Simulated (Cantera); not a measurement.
An adiabatic, constant-volume homogeneous reactor starts with 1.99 % C2H4, 11.3 % O2, 86.7 % N2, at 1650 K and 10.0 bar.

Model: GRI-Mech 3.0 (53 species, 325 reactions), integrated in Cantera. GRI-Mech 3.0 was tuned for natural gas; its chemistry of ethylene as a main component is partial and can be far from experiment.

Task: Predict: time of steepest temperature rise; temperature at 1.00 s; equilibrium temperature; x(O2) at 1.00 s; x(H2O) at 1.00 s; x(NO) at 1.00 s.

Result: 
| Property | Result |
|---|---|
| time of steepest temperature rise | 4.57 µs |
| temperature at 1.00 s | 2476 K |
| equilibrium temperature | 2476 K |
| x(O2) at 1.00 s | 0.0471 (gas-phase equilibrium 0.0471) |
| x(H2O) at 1.00 s | 0.0380 (gas-phase equilibrium 0.0380) |
| x(NO) at 1.00 s | 0.0109 (gas-phase equilibrium 0.0109) |
